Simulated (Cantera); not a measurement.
A closed system holds: 1 mol TiN, 0.1 mol H2O, 29 mol H2, equilibrated at 1625 K and 0.00350 bar.

Method: chemical equilibrium by Gibbs-energy minimisation in Cantera with the NASA 1993 tables (ideal gas, pure condensed phases). Candidate condensed phases: H2O, Ti, TiN, TiO, TiO2, Ti2O3, Ti3O5, Ti4O7; 27 gas species. Mutual solubility and eutectic melting of coexisting phases are not modelled. TiN: taken at fixed stoichiometry. Equilibrium is a limit: real reactors are often held back by kinetics, nucleation or transport.

Question: What is the equilibrium state?

Answer: 
```json
{
  "x(H2)": "0.998",
  "x(H)": "0.00119",
  "x(N2)": "0.00113",
  "x(H2O)": "4.09e-5",
  "n(TiN(s))": "0.934 mol",
  "n(Ti2O3(s))": "0.0329 mol",
  "gas_amount": "29.15 mol",
  "log10 activity of Ti3O5(s) (absent)": "-0.62",
  "log10 activity of Ti4O7(s) (absent)": "-1.64",
  "log10 activity of Ti(β) (absent)": "-3.22"
}
```
